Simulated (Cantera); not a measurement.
Source: NASA polynomial tables (part measured, part estimated), evaluated in Cantera. Values are per mole of reaction as written; species without (g) are pure solids or liquids, kept so even where they would boil at 1 bar.

Cr₂O₃ + 2 CrN → 3 O(g) + 2 Cr₂N, with ΔH° = 1866.1 kJ and ΔS° = 458.6 J/K at 300 K.

### Question
How far is the shortcut ΔG° ≈ ΔH°(300 K) − T·ΔS°(300 K) from the full temperature-dependent value at 423, 473, 523, 573, 623, 673, 723, 773, 823, 873, 923 K?

### Answer
```json
[
 {"T (K)": "423", "shortcut (kJ)": "1672.1", "full (kJ)": "1672.4", "difference (kJ)": "-0.3", "difference in log10 K": "0.04"},
 {"T (K)": "473", "shortcut (kJ)": "1649.2", "full (kJ)": "1649.7", "difference (kJ)": "-0.5", "difference in log10 K": "0.06"},
 {"T (K)": "523", "shortcut (kJ)": "1626.2", "full (kJ)": "1626.9", "difference (kJ)": "-0.7", "difference in log10 K": "0.07"},
 {"T (K)": "573", "shortcut (kJ)": "1603.3", "full (kJ)": "1604.1", "difference (kJ)": "-0.8", "difference in log10 K": "0.08"},
 {"T (K)": "623", "shortcut (kJ)": "1580.4", "full (kJ)": "1581.3", "difference (kJ)": "-1.0", "difference in log10 K": "0.08"},
 {"T (K)": "673", "shortcut (kJ)": "1557.4", "full (kJ)": "1558.6", "difference (kJ)": "-1.1", "difference in log10 K": "0.09"},
 {"T (K)": "723", "shortcut (kJ)": "1534.5", "full (kJ)": "1535.8", "difference (kJ)": "-1.2", "difference in log10 K": "0.09"},
 {"T (K)": "773", "shortcut (kJ)": "1511.6", "full (kJ)": "1512.9", "difference (kJ)": "-1.4", "difference in log10 K": "0.09"},
 {"T (K)": "823", "shortcut (kJ)": "1488.6", "full (kJ)": "1490.1", "difference (kJ)": "-1.5", "difference in log10 K": "0.09"},
 {"T (K)": "873", "shortcut (kJ)": "1465.7", "full (kJ)": "1467.2", "difference (kJ)": "-1.5", "difference in log10 K": "0.09"},
 {"T (K)": "923", "shortcut (kJ)": "1442.8", "full (kJ)": "1444.4", "difference (kJ)": "-1.6", "difference in log10 K": "0.09"}
]
```
The shortcut ignores the heat-capacity change of the reaction.
